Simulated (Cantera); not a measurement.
**Reactions in the system Cl-O-Ti**

Cantera with NASA thermochemical tables; ideal gases at 1 bar, condensed phases pure. Values are per mole of reaction as written; species without (g) are pure solids or liquids, kept so even where they would boil at 1 bar. TiO: taken at fixed stoichiometry.

TiCl4(g) + TiO = O(g) + 2 TiCl2

| T (K) | ΔH° (kJ) | ΔS° (J/K) | ΔG° (kJ) | log10 K |
|---|---|---|---|---|
| 300 | 524.1 | -53.8 | 540.2 | -94.06 |
| 423 | 527.1 | -45.5 | 546.3 | -67.46 |
| 473 | 528.2 | -43.0 | 548.5 | -60.57 |
| 523 | 529.3 | -40.7 | 550.6 | -54.99 |

6 TiCl4 + 2 TiO(g) = 8 TiCl3 + O2(g)

```csv
T (K),ΔH° (kJ),ΔS° (J/K),ΔG° (kJ),log10 K
300,-1058.0,-659.0,-860.3,149.78
423,-1073.4,-702.3,-776.4,95.87
473,-1079.4,-715.7,-740.9,81.82
523,-1085.3,-727.5,-704.8,70.39
```

7 TiO(g) + 6 Cl2(g) = Ti4O7 + 3 TiCl4

| T (K) | ΔH° (kJ) | ΔS° (J/K) | ΔG° (kJ) | log10 K |
|---|---|---|---|---|
| 300 | -6197.5 | -2015.5 | -5592.8 | 973.78 |
| 423 | -6170.1 | -1939.0 | -5349.9 | 660.62 |
| 473 | -6158.4 | -1913.0 | -5253.6 | 580.15 |
| 523 | -6146.6 | -1889.3 | -5158.5 | 515.20 |

7 TiO2 + TiCl2 = 2 Cl(g) + 2 Ti4O7

```json
[
 {"T (K)": "300", "ΔH° (kJ)": "562.3", "ΔS° (J/K)": "288.5", "ΔG° (kJ)": "475.7", "log10 K": "-82.83"},
 {"T (K)": "423", "ΔH° (kJ)": "563.4", "ΔS° (J/K)": "291.5", "ΔG° (kJ)": "440.1", "log10 K": "-54.34"},
 {"T (K)": "473", "ΔH° (kJ)": "564.1", "ΔS° (J/K)": "293.1", "ΔG° (kJ)": "425.5", "log10 K": "-46.98"},
 {"T (K)": "523", "ΔH° (kJ)": "564.9", "ΔS° (J/K)": "294.7", "ΔG° (kJ)": "410.8", "log10 K": "-41.02"}
]
```
